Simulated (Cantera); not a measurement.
Input: 1 mol Ti(OiPr)4, 0.31 mol N2, at 0.0300 bar.

Method: chemical equilibrium by Gibbs-energy minimisation in Cantera with the NASA 1993 tables (ideal gas, pure condensed phases). Candidate condensed phases: C, C6H6, C7H8, C8H18, H2O, Ti, TiC, TiN, TiO, TiO2, Ti2O3, Ti3O5, Ti4O7; 139 gas species. The feed counts by its element totals alone. TiC: taken at fixed stoichiometry. Equilibrium is a limit: real reactors are often held back by kinetics, nucleation or transport.

Question: At 2200 K, list the 5 most abundant gas species with their mole fractions, and the condensed phases.

Answer: H2 0.736, CO 0.215, H 0.0279, N2 0.0150, HCN 0.00317. Condensed: C(graphite) + TiC(s).
